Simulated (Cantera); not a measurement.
Feed: 1 mol CH3OH, 0.21 mol NH3, at 0.100 bar.

Cantera equilibrium calculation (NASA polynomials, part measured and part estimated; ideal gas, pure solids and liquids). Candidate condensed phases: C, C6H6, C7H8, C8H18, H2O; 136 gas species. Equilibrium is a limit: real reactors are often held back by kinetics, nucleation or transport. All values below are at 2398 K.

Base state: H2 0.643, CO 0.286, H 0.0400, N2 0.0301, H2O 6.73e-5, HCN 6.54e-5 (mole fractions); condensed: gas only.

Q: What changes in the equilibrium state with this change: NH3 from 0.21 to 1.6 mol?

A: 
```json
[
 {"species": "H2", "before": "0.643", "after": "0.675"},
 {"species": "CO", "before": "0.286", "after": "0.158"},
 {"species": "N2", "before": "0.0301", "after": "0.126"},
 {"species": "H", "before": "0.0400", "after": "0.0409"},
 {"species": "H2O", "before": "6.73e-5", "after": "7.51e-5"},
 {"species": "HCN", "before": "6.54e-5", "after": "7.11e-5"}
]
```
